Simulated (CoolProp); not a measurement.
A single-stage vapour-compression cycle with the fluid: evaporating at 262.15 K (dew point), condensing at 297.15 K (bubble point), superheat 5 K, subcooling 0 K, compressor efficiency 0.75, no pressure losses. The same conditions are run with several fluids, on thermodynamics alone (safety and materials aside).

The numbers come from the reference Helmholtz-energy equation of state of each fluid (1-butene: Lemmon 2005; R1233zd(E): Akasaka 2022; R245fa: Akasaka 2015; trans-2-butene: Lemmon 2005; chlorine: Thol 2021; CF3OCH3 (HFE-143m): Akasaka 2012) in CoolProp.

| fluid | cooling COP | pressure ratio | discharge temperature (K) | refrigerating effect (kJ/kg) | volumetric capacity (kJ/m³) |
|---|---|---|---|---|---|
| 1-butene | 4.94 | 3.43 | ___ | 326 | 717 |
| R1233zd(E) | 4.98 | ___ | 314.4 | 171 | 299 |
| R245fa | 4.92 | ___ | ___ | 170 | 328 |
| trans-2-butene | 4.98 | 3.61 | 315.7 | 345 | 564 |
| chlorine | 4.84 | 2.99 | 374.1 | ___ | ___ |
| CF3OCH3 (HFE-143m) | 4.76 | 3.27 | ___ | ___ | 1320 |

Some entries are withheld; supply them.


- 1-butene, discharge temperature (K): 315.3
- R1233zd(E), pressure ratio: 4.30
- R245fa, pressure ratio: 4.55
- R245fa, discharge temperature (K): 310.7
- chlorine, refrigerating effect (kJ/kg): 242
- chlorine, volumetric capacity (kJ/m³): 2040
- CF3OCH3 (HFE-143m), discharge temperature (K): 311.8
- CF3OCH3 (HFE-143m), refrigerating effect (kJ/kg): 161
